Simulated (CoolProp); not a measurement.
The fluid at 325.8 K and 0.402 MPa is compressed adiabatically to 0.989 MPa with isentropic efficiency 0.7. The same conditions are run with several fluids, on thermodynamics alone (safety and materials aside).

Computed with CoolProp (reference Helmholtz-energy equation of state of each fluid (R134a: Tillner-Roth 1994; methane: Setzmann 1991; propylene: Lemmon 2013; CHF3 (R23): Penoncello 2003; R1234ze(E): Thol 2016)).

Problem. Rank R134a, methane, propylene, CHF3 (R23), R1234ze(E) by work (kJ/kg), highest first.

Solution. methane (239), propylene (82.4), CHF3 (R23) (51.9), R134a (32.8), R1234ze(E) (28.6)

```
fluid       final temperature (K)  final density (kg/m³)
----------  ---------------------  ---------------------
R134a                       367.0                   36.7
methane                     424.1                   4.51
propylene                   377.8                   14.2
CHF3 (R23)                  391.9                   21.9
R1234ze(E)                  362.3                   42.9
```
